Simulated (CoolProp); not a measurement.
A simple Rankine cycle with diethyl ether: condensing at 297.15 K, boiler at 0.529 MPa, turbine inlet 366.1 K, turbine efficiency 0.8, pump efficiency 0.6, no recuperator. Each further row changes one setting.

Values from CoolProp's reference Helmholtz-energy equation of state, Thol 2014.

```json
[
 {"case": "as stated", "thermal efficiency (%)": "12.1", "net work (kJ/kg)": "56.9", "heat in (kJ/kg)": "470", "turbine exit temperature (K)": "323.8", "volume ratio over the turbine": "7.67"},
 {"case": "turbine inlet 386.1 K", "thermal efficiency (%)": "…", "net work (kJ/kg)": "…", "heat in (kJ/kg)": "512", "turbine exit temperature (K)": "…", "volume ratio over the turbine": "7.53"},
 {"case": "condensing temperature 289.15 K", "thermal efficiency (%)": "13.4", "net work (kJ/kg)": "65.5", "heat in (kJ/kg)": "…", "turbine exit temperature (K)": "318.2", "volume ratio over the turbine": "10.4"},
 {"case": "boiler pressure 0.37 MPa", "thermal efficiency (%)": "10.2", "net work (kJ/kg)": "48.8", "heat in (kJ/kg)": "…", "turbine exit temperature (K)": "332.7", "volume ratio over the turbine": "…"},
 {"case": "turbine efficiency 0.7", "thermal efficiency (%)": "10.6", "net work (kJ/kg)": "49.6", "heat in (kJ/kg)": "470", "turbine exit temperature (K)": "…", "volume ratio over the turbine": "7.77"}
]
```

Fill in the missing entries.


- turbine inlet 386.1 K, thermal efficiency (%): 12.0
- turbine inlet 386.1 K, net work (kJ/kg): 61.3
- turbine inlet 386.1 K, turbine exit temperature (K): 344.7
- condensing temperature 289.15 K, heat in (kJ/kg): 488
- boiler pressure 0.37 MPa, heat in (kJ/kg): 478
- boiler pressure 0.37 MPa, volume ratio over the turbine: 5.25
- turbine efficiency 0.7, turbine exit temperature (K): 327.9
